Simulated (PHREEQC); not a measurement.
PHREEQC input (ion-association model, wateq4f.dat):

```
SOLUTION_MASTER_SPECIES
  An  An-  0  An  62.0  # stands for a non-complexing anion
SOLUTION_SPECIES
  An- = An-
    -log_k 0
    -gamma 3.0 0
PHASES
  Fix_H+
    H+ = H+
    -log_k 0
SOLUTION 1
  temp 25
  units mmol/kgw
  pH 7 charge
  Cl 0.192
  Cu(2) 0.096
  Na 300
  An 300
END
SELECTED_OUTPUT 1
  -reset false
  -pH true
  -pe true
  -ionic_strength true
  -water true
  -totals Cl Cu Na Cu(1) Cu(2)
  -molalities Hfo_wOH Hfo_wOH2+ Hfo_wO- Hfo_sOH Hfo_sOH2+ Hfo_sO- Hfo_sOCu+ Hfo_wOCu+
  -saturation_indices Tenorite Atacamite Halite
USER_PUNCH 1
  -headings sigma psi
  10 PUNCH EDL("sigma", "Hfo"), EDL("psi", "Hfo")
PRINT
  -reset false
USE solution 1
SURFACE 1
  Hfo_wOH 0.00161798 600 0.72
  Hfo_sOH 4.04494e-05
EQUILIBRIUM_PHASES 1
  Fix_H+ -3 HAn 10
    -force_equality true
  O2(g) -0.68 10
END
# ... the last block is repeated for the other 16 points of pH, with NaOH or the acid as the point needs
```

Selected output (columns that matter, 14 of 17 rows; pH added in front):

```
pH	mu	Cu	Na	m_Hfo_wOH	m_Hfo_wOH2+	m_Hfo_wO-	m_Hfo_sOH	m_Hfo_sOH2+	m_Hfo_sO-	si_Tenorite	si_Atacamite	si_Halite	sigma	psi
3	0.30239	9.5947e-05	0.3	1.0888e-05	0.0016071	1.6899e-09	2.719e-07	4.0133e-05	4.2201e-11	-6.1809	-11.35	-6.129	0.36794	0.12546
3.5	0.3015	9.5479e-05	0.3	3.3128e-05	0.0015847	1.5865e-08	8.194e-07	3.9198e-05	3.924e-10	-5.1826	-9.8536	-6.1288	0.36284	0.12483
4	0.30118	9.1516e-05	0.3	9.3411e-05	0.0015236	1.312e-07	2.1251e-06	3.4662e-05	2.9847e-09	-4.2009	-8.3901	-6.1287	0.34904	0.1229
5	0.30074	3.8677e-05	0.3	0.00043326	0.0011546	3.7245e-06	2.5989e-06	6.9258e-06	2.2342e-08	-2.5749	-6.1381	-6.1286	0.27141	0.11029
5.5	0.30051	9.7969e-06	0.3	0.00067012	0.000885	1.1624e-05	2.3454e-06	3.0974e-06	4.0684e-08	-2.1718	-5.8318	-6.1286	0.21502	0.098744
6	0.30036	1.5513e-06	0.3	0.00088465	0.00064677	2.772e-05	2.7459e-06	2.0075e-06	8.604e-08	-1.9755	-5.9392	-6.1285	0.1598	0.084358
6.5	0.30025	2.3636e-07	0.3	0.0010448	0.00045854	5.454e-05	3.185e-06	1.3978e-06	1.6626e-07	-1.8172	-6.1226	-6.1285	0.11191	0.067891
7.5	0.3001	3.0032e-08	0.30001	0.0011885	0.00022606	0.00014315	3.6128e-06	6.8717e-07	4.3515e-07	-1.5087	-6.5054	-6.1284	0.040011	0.030216
8	0.30017	3.5954e-08	0.30014	0.0011939	0.00016079	0.00020308	3.6294e-06	4.888e-07	6.1736e-07	-1.3607	-6.7096	-6.1283	0.01196	0.0095066
8.5	0.30023	4.9783e-08	0.30026	0.0011688	0.00011368	0.00027529	3.5538e-06	3.4565e-07	8.3704e-07	-1.2103	-6.9086	-6.1281	-0.014776	-0.011709
9	0.3003	7.3013e-08	0.3004	0.001113	7.7233e-05	0.00036747	3.3854e-06	2.3491e-07	1.1177e-06	-1.0426	-7.0732	-6.1279	-0.0436	-0.032612
10	0.3006	2.0967e-07	0.30087	0.00087596	2.6833e-05	0.00065508	2.6692e-06	8.1766e-08	1.9962e-06	-0.5843	-7.1569	-6.1273	-0.11936	-0.070762
10.5	0.30103	4.5114e-07	0.30141	0.00068413	1.2446e-05	0.00086151	2.0916e-06	3.805e-08	2.6339e-06	-0.2523	-6.9929	-6.1267	-0.16889	-0.086952
11	0.30216	1.2477e-06	0.30265	0.00046176	4.4708e-06	0.0010926	1.4273e-06	1.3819e-08	3.3771e-06	0.1869	-6.6147	-6.1251	-0.22264	-0.10033
```

Along this series the solution becomes supersaturated in solids that the run did not let form, among them Tenorite. Complexes and solids missing from the database can't appear. The database's constant for dissolved Cu(OH)2 is higher than later reviews accept. The oxide is taken as insoluble; below pH 4 it would dissolve.
